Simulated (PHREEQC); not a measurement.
Predominance of As at 25 °C: total As 0.005 mol/kgw, in an inert sodium salt; pH is set by adding NaOH or an inert acid, and the ionic strength runs from 0.11 to 0.28 mol/kgw over the map. No CO2 enters from the air. The second axis is pe, inside the stability field of water, with full redox equilibrium. The run lets Arsenolite, As_native precipitate or redissolve, and no other solid.  Each point names the form that holds most of the As.

All values are PHREEQC results (ion-association model, wateq4f.dat), not measurements.

**Question.** Which form predominates at each of these points? (1) pH 2, pe 0 (Eh 0.00 V); (2) pH 13, pe 2 (Eh 0.12 V); (3) pH 2, pe 5 (Eh 0.30 V); (4) pH 5, pe 7 (Eh 0.41 V).

**Answer.** (1) As_native (solid); (2) AsO4-3; (3) H3AsO3 (aq); (4) H2AsO4-.

Phases and species missing from the database can't appear, and slow reactions may keep a real system off this map.
